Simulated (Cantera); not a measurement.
Predominance diagram of Ti at 1177 °C against the partial pressures of O2 and CO (log10, bar). Cantera with NASA thermochemical tables; ideal gases at 1 bar, condensed phases pure. Candidates: Ti(β), TiC(s), TiO(s), TiO2(rutile), Ti2O3(s), Ti3O5(s), Ti4O7(s). Only these pure phases compete in this equilibrium. TiC, TiO: taken at fixed stoichiometry. Not in the tables: Magnéli phases beyond Ti4O7, TiC-TiO solid solutions.

```
log p(CO) \ log p(O2)
        columns: -31, -29.4, -27.7, -26.1, -24.5, -22.8, -21.2, -19.6, -17.9, -16.3, -14.7, -13.1, -11.4, -9.8, -8.2, -6.5, -4.9, -3.3, -1.6, 0
      1  A A A A A A A A A A B B B A A A A A A A
   -0.2  A A A A A A A A A C B B B B A A A A A A
   -1.4  A A A A A A A D E C B B B B B B A A A A
   -2.6  A A A A A A D F E C B B B B B B B A A A
   -3.8  A A A A D D F F E C B B B B B B B B A A
     -5  A A A D D D F F E C B B B B B B B B B B
   -6.2  A D D D D G F F E C B B B B B B B B B B
   -7.4  D D D D G G F F E C B B B B B B B B B B
   -8.6  D D D D G G F F E C B B B B B B B B B B
   -9.8  D D D G G G F F E C B B B B B B B B B B
    -11  D D G G G G F F E C B B B B B B B B B B
```

A: out of reach (another gas would pass 10 bar, or a non-metal would condense); B: TiO2(rutile); C: Ti4O7(s); D: TiC(s); E: Ti3O5(s); F: Ti2O3(s); G: TiO(s).
